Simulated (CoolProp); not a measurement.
Vapour-liquid equilibrium of R134a (1) + CF3OCH3 (HFE-143m) (2) at 0.0973 MPa; x and y are mole fractions of (1).

Values from CoolProp's multi-fluid Helmholtz-energy mixture model, Tillner-Roth 1994 and Akasaka 2012; pair parameters Bell 2016.

```
x      bubble temperature, mixture model (°C)  bubble temperature, Raoult's law (°C)  y, mixture model  y, Raoult's law
-----  --------------------------------------  -------------------------------------  ----------------  ---------------
0.05                                    -24.7                                  -24.6             0.059            0.056
0.125                                   -25.1                                  -24.8             0.144            0.138
0.2                                     -25.4                                  -25.0             0.225            0.218
0.275                                   -25.6                                  -25.2             0.303            0.298
0.35                                    -25.8                                  -25.4             0.379            0.376
0.425                                   -26.0                                  -25.6             0.453            0.452
0.5                                     -26.2                                  -25.8             0.525            0.528
0.575                                   -26.4                                  -26.0             0.597            0.602
0.65                                    -26.5                                  -26.1             0.668            0.675
0.725                                   -26.6                                  -26.3             0.738            0.746
0.8                                     -26.8                                  -26.5             0.809            0.817
0.875                                   -26.8                                  -26.7             0.880            0.887
0.95                                    -26.9                                  -26.8             0.952            0.955
```

The largest gap from Raoult's law is -0.4 K in bubble temperature, at x = 0.425. No azeotrope shows between x = 0.05 and 0.95.

Pair parameters are fitted to limited data, so mixtures are less certain than the pure fluids.
